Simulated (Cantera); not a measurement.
Predominance diagram of Mg at 452 °C against the partial pressures of O₂ and Br₂ (log10, bar). Source: NASA polynomial tables (part measured, part estimated), evaluated in Cantera. Candidates: Mg(s), MgBr₂(s), MgO(s). Only these pure phases compete in this equilibrium. Not in the tables: oxide halides.

### Question
Which phase is stable at these pairs, and which metal-bearing vapour leads over it? (-21.6, -18.2); (-18.9, -4.2); (-10.8, -7.8); (-10.8, -4.2); (-24.4, 1); (0, -14.8); (-46, -2.5)

### Answer
```tsv
log p(O₂)	log p(Br₂)	phase	chief vapour	log p (bar)
-21.6	-18.2	MgO(s)	MgBr₂	-19.9
-18.9	-4.2	MgO(s)	MgBr₂	-7.2
-10.8	-7.8	MgO(s)	MgBr₂	-14.9
-10.8	-4.2	MgO(s)	MgBr₂	-11.3
-24.4	1	MgBr₂(s)	MgBr₂	-6.6
0	-14.8	MgO(s)	MgBr₂	-27.3
-46	-2.5	MgBr₂(s)	MgBr₂	-6.6
```
